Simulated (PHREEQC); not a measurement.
Dissolve 0.12 mol/kgw TMAH, 0.00068 mol/kgw H4SiO4 and 0.0023 mol/kgw KH2PO4 at 25 °C. Closed to the air; pH follows from the charge balance.

Equilibrium calculation in PHREEQC: ion-association model, phreeqc.dat.

### Question
Give the saturation index SI = log(IAP/K) of Chalcedony (SiO2), SiO2(a) (SiO2), before anything precipitates. Which could form?

### Answer
Chalcedony -3.18; SiO2(a) -4.01. All of them are undersaturated. (pH 12.93.)

(CH3)4N+ isn't in the database: it is added as a free cation with an ion size of 4 Å.

A positive SI says that a solid can form, not how fast.
